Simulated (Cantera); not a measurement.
Standard-state values (1 bar) from the NASA 1993 polynomials, evaluated with Cantera. Values are per mole of reaction as written; species without (g) are pure solids or liquids, kept so even where they would boil at 1 bar. NbO: taken at fixed stoichiometry.

NbO2(g) + NO(g) = NO2(g) + NbO

| T (K) | ΔH° (kJ) | ΔS° (J/K) | ΔG° (kJ) | log10 K |
|---|---|---|---|---|
| 1575 | … | … | … | … |
| 1625 | … | … | … | … |
| 1675 | … | … | … | … |
| 1725 | … | … | … | … |
| 1775 | -255.0 | -175.6 | 56.6 | -1.67 |
| 1825 | -253.9 | -175.0 | 65.4 | -1.87 |
| 1875 | -252.8 | -174.3 | 74.1 | -2.06 |

Task: Fill in the missing entries.

Result: 
- 1575, ΔH° (kJ): -259.3
- 1575, ΔS° (J/K): -178.1
- 1575, ΔG° (kJ): 21.2
- 1575, log10 K: -0.70
- 1625, ΔH° (kJ): -258.3
- 1625, ΔS° (J/K): -177.5
- 1625, ΔG° (kJ): 30.1
- 1625, log10 K: -0.97
- 1675, ΔH° (kJ): -257.2
- 1675, ΔS° (J/K): -176.8
- 1675, ΔG° (kJ): 39.0
- 1675, log10 K: -1.22
- 1725, ΔH° (kJ): -256.1
- 1725, ΔS° (J/K): -176.2
- 1725, ΔG° (kJ): 47.8
- 1725, log10 K: -1.45
